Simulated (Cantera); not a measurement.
Standard-state values (1 bar) from the NASA 1993 polynomials, evaluated with Cantera. Values are per mole of reaction as written; species without (g) are pure solids or liquids, kept so even where they would boil at 1 bar.

**Question.** Between 300 and 748 K, where is each reaction favourable under standard conditions?
- H2(g) + 2 CsCl + 2 NH3(g) → 2 NH4Cl + 2 Cs

**Answer.** 
- H2(g) + 2 CsCl + 2 NH3(g) → 2 NH4Cl + 2 Cs: ΔG° is 456 kJ at 300 K and 596 kJ at 748 K; it stays positive (K < 1). ΔH° is 368 kJ and ΔS° -304 J/K at 748 K.
